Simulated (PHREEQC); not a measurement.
PHREEQC input (ion-association model, phreeqc.dat):

```
SOLUTION 1
  temp 10
  units mol/kgw
  pH 7 charge
  F 0.0208
  K 0.019
  Cl 0.0011
END
```

Output:

```
Initial solution 1.

-----------------------------Solution composition------------------------------

	Elements           Molality       Moles

	Cl                1.100e-03   1.100e-03
	F                 2.080e-02   2.080e-02
	K                 1.900e-02   1.900e-02

----------------------------Description of solution----------------------------

                                       pH  =   3.842      Charge balance
                                       pe  =   4.000
    Specific Conductance (µS/cm,  10°C)  = 1567
                        Density (g/cm³)  =   1.00069
                               Volume (L)  =   1.00049
                        Activity of water  =   0.999
                 Ionic strength (mol/kgw)  =   1.916e-02
                       Mass of water (kg)  =   1.000e+00
                 Total alkalinity (eq/kg)  =  -2.900e-03
                       Temperature (°C)  =  10.00
                  Electrical balance (eq)  =   1.694e-15
 Percent error, 100*(Cat-|An|)/(Cat+|An|)  =   0.00
                               Iterations  =   8
                                  Total H  = 1.110153e+02
                                  Total O  = 5.550622e+01

----------------------------Distribution of species----------------------------

                                               Log       Log       Log    mole V
   Species          Molality    Activity  Molality  Activity     Gamma  cm³/mol

   H+              1.612e-04   1.440e-04    -3.793    -3.842    -0.049      0.00
   OH-             2.341e-11   2.042e-11   -10.631   -10.690    -0.060     -4.91
   H2O             5.551e+01   9.993e-01     1.744    -0.000     0.000     18.02
Cl            1.100e-03
   Cl-             1.100e-03   9.605e-04    -2.959    -3.017    -0.059     17.46
F             2.080e-02
   F-              1.791e-02   1.561e-02    -1.747    -1.806    -0.060     -1.59
   HF              2.585e-03   2.597e-03    -2.588    -2.586     0.002     11.64
   HF2-            1.536e-04   1.345e-04    -3.814    -3.871    -0.058     21.17
H(0)          3.420e-19
   H2              1.710e-19   1.718e-19   -18.767   -18.765     0.002     28.63
K             1.900e-02
   K+              1.900e-02   1.658e-02    -1.721    -1.780    -0.059      8.48
O(0)          0.000e+00
   O2              0.000e+00   0.000e+00   -59.950   -59.948     0.002     28.95

------------------------------Saturation indices-------------------------------

  Phase               SI** log IAP   log K(283 K,   1 atm)

  H2(g)           -15.71    -18.77   -3.05  H2
  H2O(g)           -1.91     -0.00    1.91  H2O
  O2(g)           -57.18    -59.95   -2.77  O2
  Sylvite          -5.62     -4.80    0.82  KCl

**For a gas, SI = log10(fugacity). Fugacity = pressure * phi / 1 atm.
  For ideal gases, phi = 1.
```

This is a speciation only: nothing precipitates in the calculation. At this temperature some constants are extrapolated from 25 °C, and those without enthalpy data are left unchanged. Rows of some solids may be left out of the saturation table. The pe isn't typed and stays at its default of 4, so the indices of metals, sulfur and redox gases mean little. Solids whose constants lack an enthalpy keep their 25 °C log K in the table.
